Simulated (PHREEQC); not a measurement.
Part of a PHREEQC output (ion-association model, phreeqc.dat) (species under 1e-09 mol/kgw left out):

```
Initial solution 1.

-----------------------------Solution composition------------------------------

	Elements           Molality       Moles

	C(4)              1.050e-01   1.050e-01
	K                 8.300e-02   8.300e-02
	Na                4.400e-02   4.400e-02

----------------------------Description of solution----------------------------

                                       pH  =   8.663      Charge balance
                                       pe  =   4.000
    Specific Conductance (µS/cm,  89°C)  = 27615
                        Density (g/cm³)  =   0.97348
                               Volume (L)  =   1.03818
                        Activity of water  =   0.996
                 Ionic strength (mol/kgw)  =   1.174e-01
                       Mass of water (kg)  =   1.000e+00
                 Total alkalinity (eq/kg)  =   1.270e-01
                       Total CO2 (mol/kg)  =   1.050e-01
                       Temperature (°C)  =  89.00
                  Electrical balance (eq)  =  -5.126e-13
 Percent error, 100*(Cat-|An|)/(Cat+|An|)  =  -0.00
                               Iterations  =   7
                                  Total H  = 1.110953e+02
                                  Total O  = 5.582115e+01

----------------------------Distribution of species----------------------------

                                               Log       Log       Log    mole V
   Species          Molality    Activity  Molality  Activity     Gamma  cm³/mol

   OH-             2.403e-04   1.733e-04    -3.619    -3.761    -0.142     -4.47
   H+              2.722e-09   2.174e-09    -8.565    -8.663    -0.098      0.00
   H2O             5.551e+01   9.963e-01     1.744    -0.002     0.000     18.65
C(4)          1.050e-01
   HCO3-           8.209e-02   6.188e-02    -1.086    -1.208    -0.123     25.94
   NaCO3-          1.559e-02   1.160e-02    -1.807    -1.936    -0.128     -0.45
   CO3-2           6.483e-03   2.093e-03    -2.188    -2.679    -0.491     -9.20
   NaHCO3          5.245e-04   5.389e-04    -3.280    -3.268     0.012      1.80
   CO2             3.107e-04   3.192e-04    -3.508    -3.496     0.012     38.03
   (CO2)2          7.925e-09   8.142e-09    -8.101    -8.089     0.012     76.06
K             8.300e-02
   K+              8.300e-02   6.009e-02    -1.081    -1.221    -0.140     10.39
Na            4.400e-02
   Na+             2.789e-02   2.087e-02    -1.555    -1.681    -0.126      0.61
   NaCO3-          1.559e-02   1.160e-02    -1.807    -1.936    -0.128     -0.45
   NaHCO3          5.245e-04   5.389e-04    -3.280    -3.268     0.012      1.80

------------------------------Saturation indices-------------------------------

  Phase               SI** log IAP   log K(362 K,   1 atm)

  CO2(g)           -1.56     -3.50   -1.94  CO2
  H2(g)           -25.59    -28.70   -3.12  H2
  H2O(g)           -0.18     -0.00    0.18  H2O
  O2(g)           -14.86    -17.97   -3.11  O2

**For a gas, SI = log10(fugacity). Fugacity = pressure * phi / 1 atm.
  For ideal gases, phi = 1.
```

Task: What share of the C does its main species hold, and what mean charge does dissolved C carry?

Result: HCO3- holds 78 % of the C; over all its species the charge per C is -1.05.

This is a speciation only: nothing precipitates in the calculation. Constants without temperature data keep their 25 °C values here. Rows of some solids may be left out of the saturation table. The pe isn't typed and stays at its default of 4, so the indices of metals, sulfur and redox gases mean little. Solids whose constants lack an enthalpy keep their 25 °C log K in the table.
